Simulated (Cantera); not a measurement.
Charge: 1 mol CH2F2, 1.6 mol F2, 0.77 mol H2, held at 2925 K and 17.0 mbar.

Cantera equilibrium calculation (NASA polynomials, part measured and part estimated; ideal gas, pure solids and liquids). The numbers say what is thermodynamically allowed, not how fast it happens.

```tsv
species	before	after
F	0.277	0.474
HF	0.661	0.430
CF	0.0273	0.0467
CF2	0.0115	0.0337
H	0.0117	0.00447
H2	0.000151	2.19e-5
CF3	1.19e-5	5.91e-5
C2F2	5.21e-6	1.52e-5
C2H	8.99e-5	3.42e-5
C2HF	1.86e-5	1.21e-5
C4	2.19e-5	2.19e-5
C(graphite), mol	0.647	0.446
```
Gas species are given as mole fractions.

Question: Which change was made?
(A) CH2F2 replaced by CF4
(B) temperature from 2925 K to 2223.15 K
(C) F2 from 1.6 to 0.11 mol
(D) H2 from 0.77 to 0.11 mol

Answer: D, H2 from 0.77 to 0.11 mol
